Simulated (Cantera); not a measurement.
A freely propagating, adiabatic, planar premixed flame of C₂H₆ : O₂ : N₂ = 1 : 2.69 : 11.6 (molar parts), equivalence ratio 1.3, unburnt at 700 K and 0.133 bar; multicomponent transport, grid criteria slope 0.08 and curve 0.16, no radiation.

Computed with Cantera and GRI-Mech 3.0 (53 species, 325 reactions). Burning velocities carry a grid error of a few per cent, more on coarse grids.

x: mole fraction of selected species; z is measured from the peak of heat release.

| z (mm) | T (K) | u (m/s) | x C₂H₆ | x O₂ | x CH₄ | x H₂ | x CO₂ | x CO |
|---|---|---|---|---|---|---|---|---|
| -6.11 | 700 | 1.79 | 0.0653 | 0.176 | 1.04e-6 | 0.00212 | 1.14e-7 | 4.35e-6 |
| -4.08 | 702 | 1.80 | 0.0650 | 0.175 | 1.19e-5 | 0.00606 | 2.13e-6 | 5.75e-5 |
| -3.06 | 708 | 1.83 | 0.0646 | 0.173 | 5.47e-5 | 0.0107 | 1.48e-5 | 0.000298 |
| -2.04 | 762 | 1.99 | 0.0625 | 0.167 | 0.000374 | 0.0199 | 0.000193 | 0.00244 |
| -1.02 | (withheld) | 3.00 | 0.0433 | 0.132 | 0.00248 | 0.0354 | 0.00273 | 0.0208 |
| -0.509 | (withheld) | 4.09 | 0.0168 | 0.0923 | 0.00410 | 0.0434 | 0.00756 | 0.0468 |
| 0 | (withheld) | 5.14 | 0.00114 | 0.0491 | 0.00257 | 0.0452 | 0.0157 | 0.0754 |
| 0.509 | 1980 | 5.65 | 8.07e-6 | 0.0224 | 0.000500 | 0.0400 | 0.0252 | 0.0854 |
| 1.02 | 2027 | 5.78 | 1.47e-8 | 0.0110 | 5.08e-5 | 0.0358 | 0.0337 | 0.0820 |
| 2.04 | 2045 | 5.81 | <1e-8 | 0.00510 | 4.04e-7 | 0.0344 | 0.0440 | 0.0734 |
| 4.08 | 2055 | 5.82 | <1e-8 | 0.00384 | <1e-8 | 0.0355 | 0.0499 | 0.0681 |
| 8.15 | 2065 | 5.84 | <1e-8 | 0.00354 | <1e-8 | 0.0358 | 0.0512 | 0.0670 |
| 16.3 | 2081 | 5.88 | <1e-8 | 0.00322 | <1e-8 | 0.0357 | 0.0514 | 0.0669 |

Task: Fill in the missing entries.

Result: 
- -1.02, T (K): 1112
- -0.509, T (K): 1472
- 0, T (K): 1811
